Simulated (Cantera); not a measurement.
A freely propagating, adiabatic, planar premixed flame of C2H4 : O2 : N2 = 1 : 2.14 : 9.64 (molar parts), equivalence ratio 1.4, unburnt at 550 K and 578 Torr; mixture-averaged transport, grid criteria slope 0.08 and curve 0.16, no radiation.

Cantera simulation using GRI-Mech 3.0 (53 species, 325 reactions); the numbers are that mechanism's predictions, not measurements. GRI-Mech 3.0 was tuned for natural gas; its chemistry of ethylene as a main component is partial and can be far from experiment. Burning velocities carry a grid error of a few per cent, more on coarse grids.

Question: How do the results move with these cheaper or finer settings: unity-Lewis-number transport; multicomponent transport; multicomponent+Soret transport; grid criteria slope 0.5, curve 1; grid criteria slope 0.25, curve 0.5; grid criteria slope 0.03, curve 0.06?

Answer: 
```csv
setting,laminar burning velocity,thermal thickness,peak x(H),peak x(HCN),grid points
as above,180 cm/s,0.334 mm,0.0143,2.53e-5,152
unity-Lewis-number transport,124 cm/s,0.381 mm,0.0174,2.30e-5,145
multicomponent transport,180 cm/s,0.339 mm,0.0143,2.54e-5,152
multicomponent+Soret transport,179 cm/s,0.335 mm,0.0146,2.47e-5,154
"grid criteria slope 0.5, curve 1",187 cm/s,0.387 mm,0.0148,2.44e-5,50
"grid criteria slope 0.25, curve 0.5",184 cm/s,0.356 mm,0.0146,2.52e-5,71
"grid criteria slope 0.03, curve 0.06",180 cm/s,0.329 mm,0.0143,2.50e-5,354
```
The base run took very roughly 5 core-seconds.
Unity Lewis numbers drop preferential diffusion, which matters most where H2 and H carry the flame; Soret adds thermal diffusion.
